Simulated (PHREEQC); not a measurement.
PHREEQC input (ion-association model, phreeqc.dat):

```
SOLUTION_MASTER_SPECIES
  Tma  Tma+  0  Tma  74.145  # tetramethylammonium, taken as a free cation
SOLUTION_SPECIES
  Tma+ = Tma+
    -log_k 0
    -gamma 4.0 0
SOLUTION 1
  temp 25
  units mol/kgw
  pH 7 charge
END
SELECTED_OUTPUT 1
  -reset false
  -pH true
  -pe true
  -ionic_strength true
  -water true
  -totals Ba Cl S Tma S(-2) S(6)
  -molalities H+ Ba+2 Cl- SO4-2 OH- O2 HSO4- S-2 HS- H2S
    BaOH+ BaSO4 Tma+
  -equilibrium_phases Barite
PRINT
  -reset false
USE solution 1
REACTION 1
  TmaCl 1
  0 0.00833 0.0167 0.025 0.0333 0.0417 0.05 0.0583 0.0667 0.075 0.0833 0.0917 0.1 moles
EQUILIBRIUM_PHASES 1
  Barite 0 0.5
  O2(g) -0.68 10
END
```

Selected output (columns that matter, 10 of 13 rows; (CH3)4NCl added (mol) added in front):

```
(CH3)4NCl added (mol)	pH	mu	Ba	Cl	S	Tma	m_H+	m_Ba+2	m_Cl-	m_SO4-2	m_OH-	m_Tma+	Barite
0	6.9976	4.9572e-05	1.244e-05	0	1.244e-05	0	1.0137e-07	1.2368e-05	0	1.2368e-05	1.0149e-07	0	0.49999
0.00833	6.9949	0.0084	1.7542e-05	0.00833	1.7542e-05	0.00833	1.1012e-07	1.747e-05	0.00833	1.747e-05	1.1024e-07	0.00833	0.49998
0.025	6.9912	0.025087	2.1879e-05	0.025	2.1879e-05	0.025	1.1584e-07	2.1807e-05	0.025	2.1807e-05	1.1598e-07	0.025	0.49998
0.0333	6.9896	0.033394	2.3507e-05	0.0333	2.3507e-05	0.0333	1.1773e-07	2.3436e-05	0.0333	2.3435e-05	1.1787e-07	0.0333	0.49998
0.0417	6.9882	0.0418	2.4973e-05	0.0417	2.4973e-05	0.0417	1.1934e-07	2.4902e-05	0.0417	2.4901e-05	1.1948e-07	0.0417	0.49998
0.0583	6.9858	0.05841	2.7509e-05	0.0583	2.7509e-05	0.0583	1.2193e-07	2.7439e-05	0.0583	2.7438e-05	1.2208e-07	0.0583	0.49997
0.0667	6.9847	0.066814	2.8661e-05	0.0667	2.8661e-05	0.0667	1.2304e-07	2.859e-05	0.0667	2.859e-05	1.2319e-07	0.0667	0.49997
0.075	6.9836	0.075119	2.9731e-05	0.075	2.9731e-05	0.075	1.2404e-07	2.966e-05	0.075	2.966e-05	1.2419e-07	0.075	0.49997
0.0917	6.9818	0.091827	3.1719e-05	0.0917	3.1719e-05	0.0917	1.2582e-07	3.1649e-05	0.0917	3.1648e-05	1.2597e-07	0.0917	0.49997
0.1	6.9809	0.10013	3.2639e-05	0.1	3.2639e-05	0.1	1.2661e-07	3.2569e-05	0.1	3.2568e-05	1.2677e-07	0.1	0.49997
```

(CH3)4N+ isn't in the database: it is added as a free cation with an ion size of 4 Å.
